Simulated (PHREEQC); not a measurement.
Part of a PHREEQC output (ion-association model, phreeqc.dat) (species under 1e-09 mol/kgw left out):

```
Initial solution 1.

-----------------------------Solution composition------------------------------

	Elements           Molality       Moles

	Al                6.200e-05   6.200e-05
	C(4)              5.200e-04   5.200e-04
	K                 1.020e-03   1.020e-03
	Na                1.102e-03   1.102e-03

----------------------------Description of solution----------------------------

                                       pH  =  11.011      Charge balance
                                       pe  =   4.000
    Specific Conductance (µS/cm,  25°C)  = 395
                        Density (g/cm³)  =   0.99716
                               Volume (L)  =   1.00297
                        Activity of water  =   1.000
                 Ionic strength (mol/kgw)  =   2.551e-03
                       Mass of water (kg)  =   1.000e+00
                 Total alkalinity (eq/kg)  =   2.308e-03
                       Total CO2 (mol/kg)  =   5.200e-04
                       Temperature (°C)  =  25.00
                  Electrical balance (eq)  =  -2.549e-13
 Percent error, 100*(Cat-|An|)/(Cat+|An|)  =  -0.00
                               Iterations  =  10
                                  Total H  = 1.110139e+02
                                  Total O  = 5.550912e+01

----------------------------Distribution of species----------------------------

                                               Log       Log       Log    mole V
   Species          Molality    Activity  Molality  Activity     Gamma  cm³/mol

   OH-             1.097e-03   1.037e-03    -2.960    -2.984    -0.024     -4.09
   H2O             5.551e+01   9.999e-01     1.744    -0.000     0.000     18.07
Al            6.200e-05
   Al(OH)4-        6.200e-05   5.867e-05    -4.208    -4.232    -0.024     (0)
C(4)          5.200e-04
   CO3-2           4.358e-04   3.505e-04    -3.361    -3.455    -0.095     -5.20
   HCO3-           7.701e-05   7.293e-05    -4.113    -4.137    -0.024     24.70
   NaCO3-          7.149e-06   6.763e-06    -5.146    -5.170    -0.024     -1.00
   NaHCO3          4.247e-08   4.249e-08    -7.372    -7.372     0.000      1.80
   CO2             1.599e-09   1.600e-09    -8.796    -8.796     0.000     34.43
K             1.020e-03
   K+              1.020e-03   9.645e-04    -2.991    -3.016    -0.024      9.03
Na            1.102e-03
   Na+             1.095e-03   1.036e-03    -2.961    -2.985    -0.024     -1.45
   NaCO3-          7.149e-06   6.763e-06    -5.146    -5.170    -0.024     -1.00
   NaHCO3          4.247e-08   4.249e-08    -7.372    -7.372     0.000      1.80

------------------------------Saturation indices-------------------------------

  Phase               SI** log IAP   log K(298 K,   1 atm)

  Al(OH)3(a)       -3.38      7.42   10.80  Al(OH)3
  CO2(g)           -7.33     -8.80   -1.47  CO2
  Gibbsite         -0.69      7.42    8.11  Al(OH)3
  H2(g)           -30.07    -33.17   -3.10  H2
  H2O(g)           -1.50     -0.00    1.50  H2O
  O2(g)           -23.15    -26.04   -2.89  O2

**For a gas, SI = log10(fugacity). Fugacity = pressure * phi / 1 atm.
  For ideal gases, phi = 1.
```

Q: What share of the C does its main species hold, and what mean charge does dissolved C carry?

A: CO3-2 holds 84 % of the C; over all its species the charge per C is -1.84.

This is a speciation only: nothing precipitates in the calculation. Rows of some solids may be left out of the saturation table. The pe isn't typed and stays at its default of 4, so the indices of metals, sulfur and redox gases mean little.
